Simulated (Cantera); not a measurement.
**Reactions in the system B-N-O**

Source: NASA polynomial tables (part measured, part estimated), evaluated in Cantera. Values are per mole of reaction as written; species without (g) are pure solids or liquids, kept so even where they would boil at 1 bar.

2 B2O2(g) + N2(g) → 4 B + 2 NO2(g)

```
T (K)  ΔH° (kJ)  ΔS° (J/K)  ΔG° (kJ)  log10 K  condensed phases
-----  --------  ---------  --------  -------  ----------------
2298     1016.4     -152.7    1367.4   -31.08              B(s)
2323     1017.2     -152.4    1371.2   -30.83              B(s)
2348     1018.1     -152.0    1375.0   -30.59              B(s)
2373     1219.9      -66.2    1376.9   -30.31              B(l)
2398     1220.8      -65.7    1378.5   -30.03              B(l)
2423     1221.8      -65.3    1380.2   -29.75              B(l)
2448     1222.8      -64.9    1381.8   -29.48              B(l)
2473     1223.8      -64.6    1383.4   -29.22              B(l)
2498     1224.7      -64.2    1385.0   -28.96              B(l)
2523     1225.7      -63.8    1386.6   -28.71              B(l)
2548     1226.7      -63.4    1388.2   -28.46              B(l)
```

2 O(g) + BN → NO2(g) + B

| T (K) | ΔH° (kJ) | ΔS° (J/K) | ΔG° (kJ) | log10 K | condensed phases |
|---|---|---|---|---|---|
| 2298 | -227.5 | -109.2 | 23.4 | -0.53 | BN(s), B(s) |
| 2323 | -227.5 | -109.2 | 26.1 | -0.59 | BN(s), B(s) |
| 2348 | -227.5 | -109.2 | 28.9 | -0.64 | BN(s), B(s) |
| 2373 | -177.3 | -87.8 | 31.1 | -0.68 | BN(s), B(l) |
| 2398 | -177.3 | -87.8 | 33.3 | -0.73 | BN(s), B(l) |
| 2423 | -177.3 | -87.8 | 35.5 | -0.77 | BN(s), B(l) |
| 2448 | -177.3 | -87.8 | 37.7 | -0.80 | BN(s), B(l) |
| 2473 | -177.3 | -87.8 | 39.9 | -0.84 | BN(s), B(l) |
| 2498 | -177.3 | -87.8 | 42.1 | -0.88 | BN(s), B(l) |
| 2523 | -177.3 | -87.8 | 44.3 | -0.92 | BN(s), B(l) |
| 2548 | -177.3 | -87.8 | 46.5 | -0.95 | BN(s), B(l) |

2 N2O(g) + B2O2(g) → 2 B + 4 NO(g)

```json
[
 {"T (K)": "2298", "ΔH° (kJ)": "655.7", "ΔS° (J/K)": "171.6", "ΔG° (kJ)": "261.4", "log10 K": "-5.94", "condensed phases": "B(s)"},
 {"T (K)": "2323", "ΔH° (kJ)": "655.7", "ΔS° (J/K)": "171.6", "ΔG° (kJ)": "257.1", "log10 K": "-5.78", "condensed phases": "B(s)"},
 {"T (K)": "2348", "ΔH° (kJ)": "655.7", "ΔS° (J/K)": "171.6", "ΔG° (kJ)": "252.8", "log10 K": "-5.62", "condensed phases": "B(s)"},
 {"T (K)": "2373", "ΔH° (kJ)": "756.2", "ΔS° (J/K)": "214.4", "ΔG° (kJ)": "247.5", "log10 K": "-5.45", "condensed phases": "B(l)"},
 {"T (K)": "2398", "ΔH° (kJ)": "756.3", "ΔS° (J/K)": "214.4", "ΔG° (kJ)": "242.1", "log10 K": "-5.27", "condensed phases": "B(l)"},
 {"T (K)": "2423", "ΔH° (kJ)": "756.3", "ΔS° (J/K)": "214.4", "ΔG° (kJ)": "236.8", "log10 K": "-5.10", "condensed phases": "B(l)"},
 {"T (K)": "2448", "ΔH° (kJ)": "756.4", "ΔS° (J/K)": "214.4", "ΔG° (kJ)": "231.4", "log10 K": "-4.94", "condensed phases": "B(l)"},
 {"T (K)": "2473", "ΔH° (kJ)": "756.4", "ΔS° (J/K)": "214.5", "ΔG° (kJ)": "226.1", "log10 K": "-4.77", "condensed phases": "B(l)"},
 {"T (K)": "2498", "ΔH° (kJ)": "756.5", "ΔS° (J/K)": "214.5", "ΔG° (kJ)": "220.7", "log10 K": "-4.61", "condensed phases": "B(l)"},
 {"T (K)": "2523", "ΔH° (kJ)": "756.5", "ΔS° (J/K)": "214.5", "ΔG° (kJ)": "215.3", "log10 K": "-4.46", "condensed phases": "B(l)"},
 {"T (K)": "2548", "ΔH° (kJ)": "756.6", "ΔS° (J/K)": "214.5", "ΔG° (kJ)": "210.0", "log10 K": "-4.30", "condensed phases": "B(l)"}
]
```
